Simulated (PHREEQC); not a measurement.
Part of a PHREEQC output (ion-association model, phreeqc.dat) (species under 1e-09 mol/kgw left out):

```
Initial solution 1.

-----------------------------Solution composition------------------------------

	Elements           Molality       Moles

	Na                7.900e-05   7.900e-05
	P                 5.600e-03   5.600e-03

----------------------------Description of solution----------------------------

                                       pH  =   2.458      Charge balance
                                       pe  =   4.000
    Specific Conductance (µS/cm,  25°C)  = 1355
                        Density (g/cm³)  =   0.99738
                               Volume (L)  =   1.00318
                        Activity of water  =   1.000
                 Ionic strength (mol/kgw)  =   3.783e-03
                       Mass of water (kg)  =   1.000e+00
                 Total alkalinity (eq/kg)  =  -5.521e-03
                       Temperature (°C)  =  25.00
                  Electrical balance (eq)  =   3.774e-18
 Percent error, 100*(Cat-|An|)/(Cat+|An|)  =   0.00
                               Iterations  =  10
                                  Total H  = 1.110292e+02
                                  Total O  = 5.552862e+01

----------------------------Distribution of species----------------------------

                                               Log       Log       Log    mole V
   Species          Molality    Activity  Molality  Activity     Gamma  cm³/mol

   H+              3.704e-03   3.485e-03    -2.431    -2.458    -0.027      0.00
   H2O             5.551e+01   9.998e-01     1.744    -0.000     0.000     18.07
Na            7.900e-05
   Na+             7.900e-05   7.395e-05    -4.102    -4.131    -0.029     -1.43
P             5.600e-03
   H2PO4-          3.783e-03   3.545e-03    -2.422    -2.450    -0.028     33.24
   H3PO4           1.817e-03   1.818e-03    -2.741    -2.740     0.000     47.41
   HPO4-2          8.211e-08   6.315e-08    -7.086    -7.200    -0.114      6.82

------------------------------Saturation indices-------------------------------

  Phase               SI** log IAP   log K(298 K,   1 atm)

  H2(g)           -12.96    -16.07   -3.10  H2
  H2O(g)           -1.50     -0.00    1.50  H2O
  O2(g)           -57.36    -60.25   -2.89  O2

**For a gas, SI = log10(fugacity). Fugacity = pressure * phi / 1 atm.
  For ideal gases, phi = 1.
```

**Question.** What share of the P does its main species hold, and what mean charge does dissolved P carry?

**Answer.** H2PO4- holds 68 % of the P; over all its species the charge per P is -0.68.

This is a speciation only: nothing precipitates in the calculation. Rows of some solids may be left out of the saturation table. The pe isn't typed and stays at its default of 4, so the indices of metals, sulfur and redox gases mean little.
